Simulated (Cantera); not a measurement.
A perfectly stirred reactor is fed with 12.0 % CH4, 17.2 % O2, 64.7 % N2, 6.02 % H2O, at 6.00 bar; it is adiabatic with a 525 K inlet, and is followed from long to short residence time, starting on the burning branch (τ in s: 0.049, 0.026, 0.014, 0.0072, 0.0038, 0.002, 0.0011, 0.00056, 0.00029, 0.00015, 8.2e-05, 4.3e-05, 2.3e-05).

Model: GRI-Mech 3.0 (53 species, 325 reactions), integrated in Cantera.

One state of this run: T (K) = 2051; x CH4 = 0.00226; x O2 = 0.000715; x H2O = 0.222; x C2H4 = 1.72e-5; x CH2CO = 7.52e-6; x H2O2 = 3.46e-8. x: mole fraction; the columns are a selection and need not sum to one.

Question: Which value of τ (s) does it belong to?
A) 0.00056
B) 0.0072
C) 4.3e-5
D) 2.3e-5

Answer: B, 0.0072
